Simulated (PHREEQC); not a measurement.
Part of a PHREEQC output (Pitzer model, pitzer.dat) (species under 1e-09 mol/kgw left out):

```
Initial solution 1.

-----------------------------Solution composition------------------------------

	Elements           Molality       Moles

	Br                5.700e+00   5.700e+00
	C(4)              6.872e-06   6.872e-06  Equilibrium with CO2(g)
	Na                5.700e+00   5.700e+00
	Si                4.700e-05   4.700e-05

----------------------------Description of solution----------------------------

                                       pH  =   4.854      Charge balance
                                       pe  =   4.000
    Specific Conductance (µS/cm,  25°C)  = 240956
                        Density (g/cm³)  =   1.36912
                               Volume (L)  =   1.15877
                        Activity of water  =   0.756
                 Ionic strength (mol/kgw)  =   5.700e+00
                       Mass of water (kg)  =   1.000e+00
                 Total alkalinity (eq/kg)  =   4.928e-16
                       Total CO2 (mol/kg)  =   6.872e-06
                       Temperature (°C)  =  25.00
                  Electrical balance (eq)  =   3.067e-10
 Percent error, 100*(Cat-|An|)/(Cat+|An|)  =   0.00
                               Iterations  =  25
                         Gamma iterations  =   6
                      Osmotic coefficient  =   1.36391
                         Density of water  =   0.99704
                                  Total H  = 1.110126e+02
                                  Total O  = 5.550642e+01

----------------------------Distribution of species----------------------------

                                                    MacInnes  MacInnes
                                MacInnes       Log       Log       Log    mole V
   Species          Molality    Activity  Molality  Activity     Gamma  cm³/mol

   H+              1.740e-06   1.399e-05    -5.760    -4.854     0.905      0.00
   OH-             2.785e-09   5.466e-10    -8.555    -9.262    -0.707      4.32
   H2O             5.551e+01   7.557e-01     1.744    -0.122     0.000     18.07
Br            5.700e+00
   Br-             5.700e+00   4.401e+00     0.756     0.644    -0.112     26.15
C(4)          6.872e-06
   CO2             5.140e-06   1.355e-05    -5.289    -4.868     0.421     34.43
   HCO3-           1.732e-06   3.333e-07    -5.762    -6.477    -0.716     36.39
Na            5.700e+00
   Na+             5.700e+00   1.075e+01     0.756     1.032     0.276      1.18
Si            4.700e-05
   H4SiO4          4.699e-05   8.959e-05    -4.328    -4.048     0.280     52.08
   H3SiO4-         5.020e-09   9.440e-10    -8.299    -9.025    -0.726     30.20

------------------------------Saturation indices-------------------------------

  Phase               SI** log IAP   log K(298 K,   1 atm)

  Chalcedony       -0.25     -3.80   -3.55  SiO2
  CO2(g)           -3.40     -4.87   -1.47  CO2	 Pressure   0.0 atm, phi 1.000
  H2O(g)           -1.62     -0.12    1.50  H2O
  Nahcolite        -5.04    -15.78  -10.74  NaHCO3
  Natron          -10.29    -11.12   -0.82  Na2CO3:10H2O
  Quartz            0.18     -3.80   -3.98  SiO2
  SiO2(a)          -1.14     -3.80   -2.66  SiO2
  Trona           -14.54    -25.93  -11.38  Na3H(CO3)2:2H2O

**For a gas, SI = log10(fugacity). Fugacity = pressure * phi / 1 atm.
  For ideal gases, phi = 1.
```

Task: What share of the C does its main species hold, and what mean charge does dissolved C carry?

Result: CO2 holds 75 % of the C; over all its species the charge per C is -0.25.

Precipitation was switched off in this run. In brines, pH and single-ion activities rest on the MacInnes convention. Rows of some solids may be left out of the saturation table. The pe isn't typed and stays at its default of 4, so the indices of metals, sulfur and redox gases mean little.
